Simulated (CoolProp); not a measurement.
A single-stage vapour-compression cycle with R1123: evaporating at 240.15 K (dew point), condensing at 287.15 K (bubble point), superheat 0 K, subcooling 2 K, compressor efficiency 0.7, no pressure losses. Each further row changes one setting.

Values from CoolProp's reference Helmholtz-energy equation of state, Akasaka 2020.

```json
[
 {"case": "as stated", "cooling COP": "2.75", "pressure ratio": "4.48", "discharge temperature (K)": "316.1", "refrigerating effect (kJ/kg)": "139", "volumetric capacity (kJ/m³)": "2240"},
 {"case": "evaporating temperature 245.15 K", "cooling COP": "___", "pressure ratio": "3.71", "discharge temperature (K)": "312.2", "refrigerating effect (kJ/kg)": "141", "volumetric capacity (kJ/m³)": "___"},
 {"case": "condensing temperature 282.15 K", "cooling COP": "3.20", "pressure ratio": "3.91", "discharge temperature (K)": "___", "refrigerating effect (kJ/kg)": "147", "volumetric capacity (kJ/m³)": "2360"},
 {"case": "subcooling 7 K", "cooling COP": "2.90", "pressure ratio": "4.48", "discharge temperature (K)": "316.1", "refrigerating effect (kJ/kg)": "147", "volumetric capacity (kJ/m³)": "2360"},
 {"case": "superheat 10 K", "cooling COP": "2.75", "pressure ratio": "4.48", "discharge temperature (K)": "326.9", "refrigerating effect (kJ/kg)": "147", "volumetric capacity (kJ/m³)": "2250"},
 {"case": "compressor efficiency 0.6", "cooling COP": "2.36", "pressure ratio": "4.48", "discharge temperature (K)": "___", "refrigerating effect (kJ/kg)": "139", "volumetric capacity (kJ/m³)": "2240"}
]
```

Complete the blanks.


- evaporating temperature 245.15 K, cooling COP: 3.22
- evaporating temperature 245.15 K, volumetric capacity (kJ/m³): 2730
- condensing temperature 282.15 K, discharge temperature (K): 308.9
- compressor efficiency 0.6, discharge temperature (K): 324.3
